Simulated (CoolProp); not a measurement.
A single-stage vapour-compression cycle with the fluid: evaporating at 204.15 K (dew point), condensing at 235.15 K (bubble point), superheat 10 K, subcooling 8 K, compressor efficiency 0.8, no pressure losses. The same conditions are run with several fluids, on thermodynamics alone (safety and materials aside).

Computed with CoolProp (reference Helmholtz-energy equation of state of each fluid (C2F6 (R116): Lemmon 2006; CHF3 (R23): Penoncello 2003; chlorine: Thol 2021; R1234yf: Lemmon 2022; C3F8 (R218): Lemmon 2006; ethylene: Smukala 2000)).

| fluid | cooling COP | pressure ratio | discharge temperature (K) | refrigerating effect (kJ/kg) | volumetric capacity (kJ/m³) |
|---|---|---|---|---|---|
| C2F6 (R116) | 4.76 | 3.60 | 250.6 | 96.3 | 1270 |
| CHF3 (R23) | 4.62 | 3.73 | 286.0 | 206 | 1740 |
| chlorine | 4.47 | 5.29 | 351.3 | 289 | 185 |
| R1234yf | 4.93 | 5.76 | 263.3 | 181 | 139 |
| C3F8 (R218) | 4.92 | 5.37 | 246.6 | 101 | 193 |
| ethylene | 4.47 | 2.86 | 283.8 | 378 | 3530 |
